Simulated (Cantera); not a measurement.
A Cantera script and its output.

```python
import numpy as np
import cantera as ct

gas = ct.Solution("gri30.yaml")


def delay(T, t_max=10):
    gas.TPX = T, 1200000, {'C2H4': 1, 'O2': 3.37, 'N2': 18.5}
    reactor = ct.IdealGasConstPressureReactor(gas, clone=False)
    net = ct.ReactorNet([reactor])
    net.rtol, net.atol = 1e-8, 1e-16
    while net.time < t_max:
        t_old, T_old = net.time, reactor.T
        net.step()
        if reactor.T > T + 400:  # ignition: a rise of 400 K
            return t_old + (T + 400 - T_old) / (reactor.T - T_old) * (net.time - t_old)
    return np.nan


taus = []
for T in [1273, 1373, 1473, 1573, 1673, 1773, 1873, 1973]:
    taus.append(delay(T))
    print(f"T0 = {T:6g} K   tau = {taus[-1]:.4e} s")
```

It prints:

```
T0 =   1273 K   tau = 2.1753e-04 s
T0 =   1373 K   tau = 2.8953e-05 s
T0 =   1473 K   tau = 8.0439e-06 s
T0 =   1573 K   tau = 4.0578e-06 s
T0 =   1673 K   tau = 2.5497e-06 s
T0 =   1773 K   tau = 1.7818e-06 s
T0 =   1873 K   tau = 1.3245e-06 s
T0 =   1973 K   tau = 1.0240e-06 s
```

Computed with Cantera and GRI-Mech 3.0 (53 species, 325 reactions). GRI-Mech 3.0 was tuned for natural gas; its chemistry of ethylene as a main component is partial and can be far from experiment. The pressure lies above the range GRI-Mech 3.0 was tuned for (to about 10 atm).
